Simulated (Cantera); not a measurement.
**Stirred combustor or abatement burner**

A perfectly stirred reactor is fed with C2H4 : O2 : N2 = 1 : 1.76 : 6.64 (molar parts), equivalence ratio 1.7, at 10.0 bar; it is adiabatic with a 675 K inlet, and is followed from long to short residence time, starting on the burning branch (τ in s: 0.12, 0.048, 0.019, 0.0076, 0.003, 0.0012, 0.00048, 0.00019, 7.7e-05).

Computed with Cantera and GRI-Mech 3.0 (53 species, 325 reactions). GRI-Mech 3.0 was tuned for natural gas; its chemistry of ethylene as a main component is partial and can be far from experiment.

```tsv
τ (s)	T (K)	x C2H4	x O2	x CH3	x H	x O	x C2H6
0.12	2344	4.77e-7	7.17e-6	3.99e-6	0.00116	2.60e-6	7.64e-11
0.048	2344	1.14e-6	1.52e-5	9.20e-6	0.00122	2.90e-6	3.61e-10
0.019	2343	2.71e-6	3.40e-5	2.05e-5	0.00131	3.43e-6	1.67e-9
0.0076	2342	6.28e-6	7.57e-5	4.33e-5	0.00143	4.28e-6	7.10e-9
0.0030	2340	1.45e-5	0.000170	8.73e-5	0.00159	5.70e-6	2.76e-8
0.0012	2338	3.25e-5	0.000371	0.000161	0.00179	8.28e-6	8.94e-8
0.00048	2333	7.00e-5	0.000778	0.000267	0.00211	1.35e-5	2.34e-7
0.00019	2321	0.000146	0.00156	0.000401	0.00258	2.44e-5	5.04e-7
7.7e-5	2300	0.000295	0.00301	0.000556	0.00320	4.59e-5	9.48e-7
```
x: mole fraction; the columns are a selection and need not sum to one.
